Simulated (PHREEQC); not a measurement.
PHREEQC input (ion-association model, phreeqc.dat):

```
SOLUTION 1
  temp 85
  units mol/kgw
  pH 7 charge
  S(6) 0.24
  Mn(2) 0.24
  F 0.00044
  Na 0.06644
  Cl 0.066
  C(4) 1 CO2(g) -2
END
```

Output (species under 1e-10 mol/kgw left out):

```
Initial solution 1.

-----------------------------Solution composition------------------------------

	Elements           Molality       Moles

	C(4)              1.580e-04   1.580e-04  Equilibrium with CO2(g)
	Cl                6.600e-02   6.600e-02
	F                 4.400e-04   4.400e-04
	Mn(2)             2.400e-01   2.400e-01
	Na                6.644e-02   6.644e-02
	S(6)              2.400e-01   2.400e-01

----------------------------Description of solution----------------------------

                                       pH  =   5.343      Charge balance
                                       pe  =   4.000
    Specific Conductance (µS/cm,  85°C)  = 45820
                        Density (g/cm³)  =   1.00501
                               Volume (L)  =   1.03494
                        Activity of water  =   0.992
                 Ionic strength (mol/kgw)  =   4.310e-01
                       Mass of water (kg)  =   1.000e+00
                 Total alkalinity (eq/kg)  =   4.426e-13
                       Total CO2 (mol/kg)  =   1.580e-04
                       Temperature (°C)  =  85.00
                  Electrical balance (eq)  =  -4.603e-12
 Percent error, 100*(Cat-|An|)/(Cat+|An|)  =  -0.00
                               Iterations  =  12
                                  Total H  = 1.110126e+02
                                  Total O  = 5.646659e+01

----------------------------Distribution of species----------------------------

                                               Log       Log       Log    mole V
   Species          Molality    Activity  Molality  Activity     Gamma  cm³/mol

   H+              6.074e-06   4.541e-06    -5.217    -5.343    -0.126      0.00
   OH-             1.143e-07   6.997e-08    -6.942    -7.155    -0.213     -3.38
   H2O             5.551e+01   9.922e-01     1.744    -0.003     0.000     18.60
C(4)          1.580e-04
   CO2             1.084e-04   1.198e-04    -3.965    -3.922     0.043     37.74
   MnHCO3+         3.199e-05   2.116e-05    -4.495    -4.675    -0.180     (0)
   HCO3-           1.710e-05   1.150e-05    -4.767    -4.939    -0.172     27.08
   MnCO3           2.794e-07   3.086e-07    -6.554    -6.511     0.043     (0)
   NaHCO3          1.803e-07   1.991e-07    -6.744    -6.701     0.043      1.80
   NaCO3-          2.537e-09   1.778e-09    -8.596    -8.750    -0.154      2.30
   (CO2)2          9.769e-10   1.079e-09    -9.010    -8.967     0.043     75.48
   CO3-2           9.204e-10   1.883e-10    -9.036    -9.725    -0.689     -6.94
Cl            6.600e-02
   Cl-             6.103e-02   3.829e-02    -1.214    -1.417    -0.203     18.09
   MnCl+           4.867e-03   3.219e-03    -2.313    -2.492    -0.180      0.96
   MnCl2           4.871e-05   5.379e-05    -4.312    -4.269     0.043     46.29
   MnCl3-          8.576e-07   5.672e-07    -6.067    -6.246    -0.180     42.59
F             4.400e-04
   F-              3.801e-04   2.326e-04    -3.420    -3.633    -0.213     -1.91
   MnF+            5.021e-05   3.321e-05    -4.299    -4.479    -0.180     (0)
   NaF             4.950e-06   5.466e-06    -5.305    -5.262     0.043      8.50
   HF              4.724e-06   5.217e-06    -5.326    -5.283     0.043     13.97
   HF2-            7.302e-09   5.118e-09    -8.137    -8.291    -0.154     23.18
Mn(2)         2.400e-01
   MnSO4           1.429e-01   1.578e-01    -0.845    -0.802     0.043      8.27
   Mn+2            9.214e-02   2.064e-02    -1.036    -1.685    -0.650    -17.58
   MnCl+           4.867e-03   3.219e-03    -2.313    -2.492    -0.180      0.96
   MnF+            5.021e-05   3.321e-05    -4.299    -4.479    -0.180     (0)
   MnCl2           4.871e-05   5.379e-05    -4.312    -4.269     0.043     46.29
   MnHCO3+         3.199e-05   2.116e-05    -4.495    -4.675    -0.180     (0)
   MnOH+           1.028e-05   6.797e-06    -4.988    -5.168    -0.180     (0)
   MnCl3-          8.576e-07   5.672e-07    -6.067    -6.246    -0.180     42.59
   MnCO3           2.794e-07   3.086e-07    -6.554    -6.511     0.043     (0)
Na            6.644e-02
   Na+             5.951e-02   4.084e-02    -1.225    -1.389    -0.163      0.84
   NaSO4-          6.926e-03   4.658e-03    -2.160    -2.332    -0.172     15.47
   NaF             4.950e-06   5.466e-06    -5.305    -5.262     0.043      8.50
   NaHCO3          1.803e-07   1.991e-07    -6.744    -6.701     0.043      1.80
   NaCO3-          2.537e-09   1.778e-09    -8.596    -8.750    -0.154      2.30
S(6)          2.400e-01
   MnSO4           1.429e-01   1.578e-01    -0.845    -0.802     0.043      8.27
   SO4-2           9.017e-02   1.658e-02    -1.045    -1.780    -0.736     18.77
   NaSO4-          6.926e-03   4.658e-03    -2.160    -2.332    -0.172     15.47
   HSO4-           4.942e-05   3.464e-05    -4.306    -4.460    -0.154     42.16

------------------------------Saturation indices-------------------------------

  Phase               SI** log IAP   log K(358 K,   1 atm)

  CO2(g)           -2.00     -3.92   -1.92  CO2	 Pressure   0.0 atm, phi 1.000
  H2(g)           -18.93    -22.05   -3.12  H2
  H2O(g)           -0.25     -0.00    0.25  H2O
  Halite           -4.42     -2.81    1.61  NaCl
  Hausmannite      -3.00     45.67   48.67  Mn3O4
  Manganite        -7.00     18.34   25.34  MnOOH
  O2(g)           -29.05    -32.16   -3.11  O2
  Pyrochroite      -6.21      8.99   15.20  Mn(OH)2
  Pyrolusite       -5.71     27.68   33.38  MnO2:H2O
  Rhodochrosite    -0.11    -11.41  -11.31  MnCO3

**For a gas, SI = log10(fugacity). Fugacity = pressure * phi / 1 atm.
  For ideal gases, phi = 1.
```

This is a speciation only: nothing precipitates in the calculation. Complexes and solids missing from the database can't appear. Constants without temperature data keep their 25 °C values here. Rows of some solids may be left out of the saturation table. The pe isn't typed and stays at its default of 4, so the indices of metals, sulfur and redox gases mean little. Solids whose constants lack an enthalpy keep their 25 °C log K in the table.
